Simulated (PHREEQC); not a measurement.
Part of a PHREEQC output (ion-association model, wateq4f.dat) (species under 1e-09 mol/kgw left out):

```
Initial solution 1.

-----------------------------Solution composition------------------------------

	Elements           Molality       Moles

	B                 7.800e-02   7.800e-02
	F                 9.222e-03   9.222e-03
	N(-3)             4.574e-03   4.574e-03
	S(6)              2.300e-02   2.300e-02
	Si                3.700e-05   3.700e-05

----------------------------Description of solution----------------------------

                                       pH  =   1.580      Charge balance
                                       pe  =   4.000
                        Activity of water  =   0.998
                 Ionic strength (mol/kgw)  =   4.466e-02
                       Mass of water (kg)  =   1.000e+00
                 Total alkalinity (eq/kg)  =  -5.065e-02
                       Temperature (°C)  =  20.00
                  Electrical balance (eq)  =  -1.643e-18
 Percent error, 100*(Cat-|An|)/(Cat+|An|)  =  -0.00
                               Iterations  =  12
                                  Total H  = 1.113046e+02
                                  Total O  = 5.582692e+01

----------------------------Distribution of species----------------------------

                                               Log       Log       Log    mole V
   Species          Molality    Activity  Molality  Activity     Gamma  cm³/mol

   H+              3.058e-02   2.627e-02    -1.515    -1.580    -0.066      0.00
   H2O             5.551e+01   9.977e-01     1.744    -0.001     0.000     18.05
B             7.800e-02
   H3BO3           7.594e-02   7.672e-02    -1.120    -1.115     0.004     (0)
   BF4-            1.537e-03   1.246e-03    -2.813    -2.904    -0.091     (0)
   BF3OH-          3.103e-04   2.516e-04    -3.508    -3.599    -0.091     (0)
   BF2(OH)2-       2.135e-04   1.731e-04    -3.671    -3.762    -0.091     (0)
   BF(OH)3-        1.638e-06   1.328e-06    -5.786    -5.877    -0.091     (0)
   H2BO3-          1.889e-09   1.531e-09    -8.724    -8.815    -0.091     (0)
F             9.222e-03
   HF              1.636e-03   1.653e-03    -2.786    -2.782     0.004     (0)
   BF4-            1.537e-03   1.246e-03    -2.813    -2.904    -0.091     (0)
   BF3OH-          3.103e-04   2.516e-04    -3.508    -3.599    -0.091     (0)
   BF2(OH)2-       2.135e-04   1.731e-04    -3.671    -3.762    -0.091     (0)
   F-              5.591e-05   4.586e-05    -4.252    -4.339    -0.086     (0)
   H2F2            8.425e-06   8.512e-06    -5.074    -5.070     0.004     (0)
   BF(OH)3-        1.638e-06   1.328e-06    -5.786    -5.877    -0.091     (0)
   SiF6-2          8.219e-07   3.956e-07    -6.085    -6.403    -0.318     (0)
   HF2-            3.401e-07   2.790e-07    -6.468    -6.554    -0.086     (0)
N(-3)         4.574e-03
   NH4+            4.315e-03   3.577e-03    -2.365    -2.446    -0.081     (0)
   NH4SO4-         2.591e-04   2.158e-04    -3.587    -3.666    -0.079     (0)
S(6)          2.300e-02
   HSO4-           1.297e-02   1.075e-02    -1.887    -1.969    -0.081     (0)
   SO4-2           9.770e-03   4.683e-03    -2.010    -2.329    -0.319     (0)
   NH4SO4-         2.591e-04   2.158e-04    -3.587    -3.666    -0.079     (0)
Si            3.700e-05
   H4SiO4          3.618e-05   3.655e-05    -4.442    -4.437     0.004     (0)
   SiF6-2          8.219e-07   3.956e-07    -6.085    -6.403    -0.318     (0)

------------------------------Saturation indices-------------------------------

  Phase               SI** log IAP   log K(293 K,   1 atm)

  Chalcedony       -0.82     -4.44   -3.61  SiO2
  Cristobalite     -0.78     -4.44   -3.66  SiO2
  H2(g)           -11.16    -14.29   -3.13  H2
  H2O(g)           -1.64     -0.00    1.64  H2O
  NH3(g)          -12.14    -10.27    1.87  NH3
  O2(g)           -62.59    -65.45   -2.85  O2
  Quartz           -0.38     -4.44   -4.06  SiO2
  Silicagel        -1.36     -4.44   -3.07  SiO2
  SiO2(a)          -1.68     -4.44   -2.75  SiO2

**For a gas, SI = log10(fugacity). Fugacity = pressure * phi / 1 atm.
  For ideal gases, phi = 1.
```

**Question.** What share of the N does its main species hold, and what mean charge does dissolved N carry?

**Answer.** NH4+ holds 94 % of the N; over all its species the charge per N is 0.89.

This is a speciation only: nothing precipitates in the calculation. SiF6-2 is the database's only silicon fluoride. Real BF4- forms and hydrolyses slowly; the run takes it at equilibrium. Rows of some solids may be left out of the saturation table. The pe isn't typed and stays at its default of 4, so the indices of metals, sulfur and redox gases mean little.
